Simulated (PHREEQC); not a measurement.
PHREEQC input (ion-association model, wateq4f.dat):

```
SOLUTION 1
  temp 10
  units mol/kgw
  pH 7 charge
  S(6) 0.14
  Mn(2) 0.14
  As(5) 5.8e-05
  Cl 0.0067
END
```

Output (species under 1e-12 mol/kgw left out):

```
Initial solution 1.

-----------------------------Solution composition------------------------------

	Elements           Molality       Moles

	As(5)             5.800e-05   5.800e-05
	Cl                6.700e-03   6.700e-03
	Mn(2)             1.400e-01   1.400e-01
	S(6)              1.400e-01   1.400e-01

----------------------------Description of solution----------------------------

                                       pH  =   2.688      Charge balance
                                       pe  =   4.000
                        Activity of water  =   0.996
                 Ionic strength (mol/kgw)  =   3.289e-01
                       Mass of water (kg)  =   1.000e+00
                 Total alkalinity (eq/kg)  =  -6.758e-03
                       Temperature (°C)  =  10.00
                  Electrical balance (eq)  =  -5.791e-13
 Percent error, 100*(Cat-|An|)/(Cat+|An|)  =  -0.00
                               Iterations  =   9
                                  Total H  = 1.110193e+02
                                  Total O  = 5.606645e+01

----------------------------Distribution of species----------------------------

                                               Log       Log       Log    mole V
   Species          Molality    Activity  Molality  Activity     Gamma  cm³/mol

   H+              2.623e-03   2.053e-03    -2.581    -2.688    -0.106      0.00
   OH-             2.112e-12   1.420e-12   -11.675   -11.848    -0.173     (0)
   H2O             5.551e+01   9.961e-01     1.744    -0.002     0.000     18.02
As(5)         5.800e-05
   H2AsO4-         4.674e-05   3.447e-05    -4.330    -4.463    -0.132     (0)
   H3AsO4          1.125e-05   1.214e-05    -4.949    -4.916     0.033     (0)
   HAsO4-2         3.669e-09   1.084e-09    -8.435    -8.965    -0.529     (0)
Cl            6.700e-03
   Cl-             6.130e-03   4.167e-03    -2.213    -2.380    -0.168     (0)
   MnCl+           5.685e-04   4.048e-04    -3.245    -3.393    -0.148     (0)
   MnCl2           6.826e-07   7.363e-07    -6.166    -6.133     0.033     (0)
   MnCl3-          1.187e-09   8.451e-10    -8.926    -9.073    -0.148     (0)
Mn(2)         1.400e-01
   Mn+2            8.233e-02   2.384e-02    -1.084    -1.623    -0.538     (0)
   MnSO4           5.710e-02   6.160e-02    -1.243    -1.210     0.033     (0)
   MnCl+           5.685e-04   4.048e-04    -3.245    -3.393    -0.148     (0)
   MnCl2           6.826e-07   7.363e-07    -6.166    -6.133     0.033     (0)
   MnCl3-          1.187e-09   8.451e-10    -8.926    -9.073    -0.148     (0)
   MnOH+           1.153e-10   8.207e-11    -9.938   -10.086    -0.148     (0)
S(6)          1.400e-01
   SO4-2           7.877e-02   1.964e-02    -1.104    -1.707    -0.603     (0)
   MnSO4           5.710e-02   6.160e-02    -1.243    -1.210     0.033     (0)
   HSO4-           4.124e-03   2.886e-03    -2.385    -2.540    -0.155     (0)

------------------------------Saturation indices-------------------------------

  Phase               SI** log IAP   log K(283 K,   1 atm)

  As2O5(cr)       -18.35     -9.83    8.52  As2O5
  Birnessite      -26.48     17.12   43.60  MnO2
  H2(g)           -13.38    -16.46   -3.08  H2
  H2O(g)           -1.92     -0.00    1.92  H2O
  Hausmannite     -40.31     24.63   64.94  Mn3O4
  Manganite       -14.90     10.44   25.34  MnOOH
  Mn3(AsO4)2:8H2O -12.37    -41.07  -28.71  Mn3(AsO4)2:8H2O
  MnCl2:4H2O       -8.42     -6.39    2.04  MnCl2:4H2O
  MnSO4            -6.60     -3.33    3.27  MnSO4
  Nsutite         -25.44     17.12   42.56  MnO2
  O2(g)           -61.80    -64.57   -2.77  O2
  Pyrochroite     -11.45      3.75   15.20  Mn(OH)2
  Pyrolusite      -26.78     17.12   43.91  MnO2

**For a gas, SI = log10(fugacity). Fugacity = pressure * phi / 1 atm.
  For ideal gases, phi = 1.
```

This is a speciation only: nothing precipitates in the calculation. Constants without temperature data keep their 25 °C values here. The database has no arsenate complexes of Mn. Rows of some solids may be left out of the saturation table. The pe isn't typed and stays at its default of 4, so the indices of metals, sulfur and redox gases mean little. Solids whose constants lack an enthalpy keep their 25 °C log K in the table.
